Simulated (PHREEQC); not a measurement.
Dissolve 0.27 mol/kgw AlCl3 at 25 °C. Closed to the air; pH follows from the charge balance.

Model: ion-association model, phreeqc.dat, run in PHREEQC.

Give the saturation index SI = log(IAP/K) of Al(OH)3(a) (Al(OH)3), Gibbsite (Al(OH)3), before anything precipitates. Which could form?

Al(OH)3(a) -3.40; Gibbsite -0.71. All of them are undersaturated. (pH 3.07.)

The ionic strength is past about 0.7 mol/kgw, beyond the range of this activity model, so the values are rough.

A positive SI says that a solid can form, not how fast.
